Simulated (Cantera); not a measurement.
## Premixed flame

A freely propagating, adiabatic, planar premixed flame of C₂H₆ : O₂ : N₂ = 1 : 2.92 : 11 (molar parts), unburnt at 573 K and 1730 Torr; multicomponent transport, grid criteria slope 0.08 and curve 0.16, no radiation.

Detailed kinetics in Cantera: GRI-Mech 3.0 (53 species, 325 reactions). Burning velocities carry a grid error of a few per cent, more on coarse grids.

| z (mm) | T (K) | u (m/s) | x C₂H₆ | x O₂ | x HCN | x N₂O | x HCO | x C₂H₂ |
|---|---|---|---|---|---|---|---|---|
| -0.439 | 574 | 1.06 | 0.0669 | 0.195 | <1e-8 | <1e-8 | <1e-8 | 1.56e-7 |
| -0.293 | 576 | 1.07 | 0.0667 | 0.194 | <1e-8 | <1e-8 | <1e-8 | 1.09e-6 |
| -0.220 | 586 | 1.09 | 0.0663 | 0.193 | 2.65e-8 | <1e-8 | <1e-8 | 5.88e-6 |
| -0.146 | 653 | 1.22 | 0.0644 | 0.185 | 2.54e-7 | <1e-8 | <1e-8 | 5.45e-5 |
| -0.0732 | 1062 | 2.05 | 0.0454 | 0.145 | 2.78e-6 | 1.22e-8 | 8.31e-7 | 0.000598 |
| -0.0366 | 1482 | 2.94 | 0.0188 | 0.100 | 7.00e-6 | 3.22e-8 | 2.40e-5 | 0.00155 |
| 0 | 1874 | 3.80 | 0.00120 | 0.0515 | 1.42e-5 | 6.31e-8 | 7.48e-5 | 0.00242 |
| 0.0366 | 2060 | 4.18 | 5.05e-6 | 0.0228 | 1.62e-5 | 8.93e-8 | 2.94e-5 | 0.000738 |
| 0.0732 | 2117 | 4.28 | <1e-8 | 0.0117 | 9.79e-6 | 1.02e-7 | 3.80e-6 | 6.48e-5 |
| 0.146 | 2163 | 4.35 | <1e-8 | 0.00619 | 2.30e-6 | 9.79e-8 | 2.73e-7 | 3.01e-7 |
| 0.293 | 2215 | 4.44 | <1e-8 | 0.00414 | 1.98e-7 | 8.73e-8 | 1.89e-7 | <1e-8 |
| 0.586 | 2271 | 4.54 | <1e-8 | 0.00263 | <1e-8 | 7.71e-8 | 1.28e-7 | <1e-8 |
| 1.17 | 2318 | 4.62 | <1e-8 | 0.00142 | <1e-8 | 6.49e-8 | 8.18e-8 | <1e-8 |
x: mole fraction of selected species; z is measured from the peak of heat release.

| Item | Value |
|---|---|
| laminar burning velocity | 105 cm/s |
| thermal thickness | 0.146 mm |
| peak x(HCN) | 1.69e-5 |
| peak x(HCO) | 7.48e-5 |
| peak x(C₂H₂) | 0.00247 |
| grid points | 151 |
